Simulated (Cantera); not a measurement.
Feed: 1 mol HMDSO, 1.8 mol O3, 6.1 mol H2.

These are equilibrium values from Cantera (NASA tables, ideal gas, pure condensed phases), not measurements of a reactor. Candidate condensed phases: C, C6H6, C7H8, C8H18, H2O, Si, SiC, SiO2; 123 gas species. The feed counts by its element totals alone. Mutual solubility and eutectic melting of coexisting phases are not modelled. The tables hold silica as quartz up to 1696 K and as liquid above; real silica turns to tridymite and cristobalite and melts near 1996 K. The numbers say what is thermodynamically allowed, not how fast it happens.

Task: What condenses at these points (T in K, P in Pa): (1873, 3700); (1573, 33000); (1173, 45); (1473, 410); (1273, 3700); (1573, 410); (1473, 45)?

Result: 
```
T (K)  P in Pa  condensed phases  Si condensed (%)
-----  -------  ----------------  ----------------
1873      3700               SiC              40.0
1573     33000    C + SiC + SiO2              99.5
1173        45          C + SiO2             100.0
1473       410        SiC + SiO2              84.6
1273      3700          C + SiO2             100.0
1573       410               SiC              40.0
1473        45               SiC              40.0
```
